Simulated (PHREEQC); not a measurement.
Consider water at 25 °C with 1 mmol/kgw MgCl2, 0.016 mmol/kgw CO2 and 0.68 mmol/kgw NaCl. Closed to the air; pH follows from the charge balance.

Model: Pitzer model, pitzer.dat, run in PHREEQC.

Each row changes one thing in this solution. No solid was allowed to form.

```
case                                     pH  MgOH+ (mol/kgw)  SI of Halite (NaCl)  SI of Brucite (Mg(OH)2)
-------------------------------------  ----  ---------------  -------------------  -----------------------
as made                                5.61         5.16e-10                -7.38                    -9.01
CO2 left out                           6.97          1.19e-8                -7.38                    -6.28
diluted 10-fold with water             6.18         2.20e-10                -9.34                    -8.79
MgCl2 from 0.001 to 0.0005 mol/kgw     5.61         2.69e-10                -7.57                    -9.28
MgCl2 from 0.001 to 0.0011 mol/kgw     5.61         5.64e-10                -7.35                    -8.97
CO2 from 1.6e-05 to 8e-05 mol/kgw      5.24         2.20e-10                -7.38                    -9.75
MgCl2 from 0.001 to 0.005 mol/kgw      5.61          2.16e-9                -6.83                    -8.40
NaCl from 0.00068 to 0.000748 mol/kgw  5.61         5.16e-10                -7.33                    -9.01
```
